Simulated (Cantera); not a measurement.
Feed: 1 mol CHF₃, 1.1 mol HCl, held at 2325 K and 32.3 Torr.

These are equilibrium values from Cantera (NASA tables, ideal gas, pure condensed phases), not measurements of a reactor. Candidate condensed phases: C, C₆H₆, C₇H₈, C₈H₁₈; 118 gas species. Gases not in the tables: C₂F₆ and larger saturated fluorocarbons. The numbers say what is thermodynamically allowed, not how fast it happens.

Base state: HF 0.564, Cl 0.291, CF₂ 0.0636, F 0.0591, CF₄ 0.0139, HCl 0.00494, CF₃ 0.00170, CF 0.00108 (mole fractions); condensed: C(graphite).

Problem. What changes in the equilibrium state with this change: HCl from 1.1 to 0.14 mol?

Solution. 
```csv
species,before,after
HF,0.564,0.546
CF₂,0.0636,0.174
CF₄,0.0139,0.105
Cl,0.291,0.0662
F,0.0591,0.0980
Cl₂,0.000785,4.06e-5
HCl,0.00494,0.000658
CF₃,0.00170,0.00774
ClF,0.000272,0.000103
H,3.44e-5,2.01e-5
"C(graphite), mol",0.703,0.397
```
